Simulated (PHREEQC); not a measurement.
Consider water at 20 °C with 0.0021 mol/kgw HF, 0.00065 mol/kgw NH4F, 2.2e-05 mol/kgw H4SiO4 and 0.0095 mol/kgw HCl. Closed to the air; pH follows from the charge balance.

All values are PHREEQC results (ion-association model, phreeqc.dat), not measurements.

### Question
Give the saturation index SI = log(IAP/K) of SiO2(a) (SiO2), Chalcedony (SiO2), before anything precipitates. Which could form?

### Answer
SiO2(a) -2.32; Chalcedony -1.46. All of them are undersaturated. (pH 2.08.)

SiF6-2 is the database's only silicon fluoride.

A positive SI says that a solid can form, not how fast.
